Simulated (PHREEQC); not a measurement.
Synthetic water in mg/kgw, 61 °C, pH 2.15, pe 11.6: Na 181; K 81.7; Ca 272; Mg 63.7; Cl 220; S(6) as SO4 1740; Ba 0.478; Li 2; Cu(2) 4.4.

Valence states are taken as typed.

Model: ion-association model, wateq4f.dat, run in PHREEQC.

```tsv
quantity	before	after
ionic strength (mol/kgw)	0.0431	0.0391
SO4-2 (mol/kgw)	0.00749	0.00788
HSO4- (mol/kgw)	0.00697	0.00749
K+ (mol/kgw)	0.00201	0.00200
CaSO4 (mol/kgw)	0.00198	0.00106
SI of Gypsum (CaSO4:2H2O)	-0.47	-0.74
SI of Barite (BaSO4)	+1.09	+1.11
```

Task: Name the change that produced these shifts.
A. Ca from 272 to 136 mg/kgw
B. all concentrations times 2 at the same typed pH
C. Cl from 220 to 660 mg/kgw

Result: A, Ca from 272 to 136 mg/kgw

This is a speciation only: nothing precipitates in the calculation. Some of these states are supersaturated (in Barite, for instance). Constants without temperature data keep their 25 °C values here.
